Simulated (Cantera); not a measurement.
A perfectly stirred reactor is fed with C2H4 : O2 : N2 = 1 : 1.88 : 7.05 (molar parts), at 760 Torr; it is adiabatic with a 800 K inlet, and is followed from long to short residence time, starting on the burning branch (τ in s: 0.086, 0.026, 0.0078, 0.0024, 0.00071, 0.00022, 6.5e-05, 2e-05, 5.9e-06).

Computed with Cantera and GRI-Mech 3.0 (53 species, 325 reactions). GRI-Mech 3.0 was tuned for natural gas; its chemistry of ethylene as a main component is partial and can be far from experiment.

x: mole fraction; the columns are a selection and need not sum to one.

```json
[
 {"τ (s)": "0.086", "T (K)": "2468", "x C2H4": "7.57e-7", "x O2": "0.000128", "x C2H": "9.57e-8", "x NO": "?", "x HO2": "5.54e-8", "x H": "0.00621"},
 {"τ (s)": "0.026", "T (K)": "2458", "x C2H4": "2.24e-6", "x O2": "0.000191", "x C2H": "2.75e-7", "x NO": "?", "x HO2": "7.60e-8", "x H": "0.00715"},
 {"τ (s)": "0.0078", "T (K)": "2441", "x C2H4": "6.28e-6", "x O2": "0.000338", "x C2H": "7.39e-7", "x NO": "0.000654", "x HO2": "1.21e-7", "x H": "0.00885"},
 {"τ (s)": "0.0024", "T (K)": "2418", "x C2H4": "1.72e-5", "x O2": "0.000640", "x C2H": "1.90e-6", "x NO": "0.000660", "x HO2": "2.00e-7", "x H": "0.0110"},
 {"τ (s)": "0.00071", "T (K)": "2392", "x C2H4": "5.17e-5", "x O2": "0.00133", "x C2H": "5.24e-6", "x NO": "0.000622", "x HO2": "3.62e-7", "x H": "0.0128"},
 {"τ (s)": "0.00022", "T (K)": "2361", "x C2H4": "0.000163", "x O2": "0.00307", "x C2H": "1.42e-5", "x NO": "?", "x HO2": "8.18e-7", "x H": "0.0137"},
 {"τ (s)": "6.5e-5", "T (K)": "2292", "x C2H4": "0.000621", "x O2": "0.00863", "x C2H": "3.52e-5", "x NO": "?", "x HO2": "3.21e-6", "x H": "0.0134"},
 {"τ (s)": "2.0e-5", "T (K)": "2041", "x C2H4": "0.00407", "x O2": "0.0323", "x C2H": "4.43e-5", "x NO": "?", "x HO2": "3.91e-5", "x H": "0.00972"},
 {"τ (s)": "5.9e-6", "T (K)": "800", "x C2H4": "0.101", "x O2": "0.189", "x C2H": "<1e-12", "x NO": "<1e-12", "x HO2": "<1e-12", "x H": "<1e-12"}
]
```

Q: Complete the blanks.

A: 
- 0.086, x NO: 0.000520
- 0.026, x NO: 0.000600
- 0.00022, x NO: 0.000532
- 6.5e-5, x NO: 0.000328
- 2.0e-5, x NO: 5.37e-5
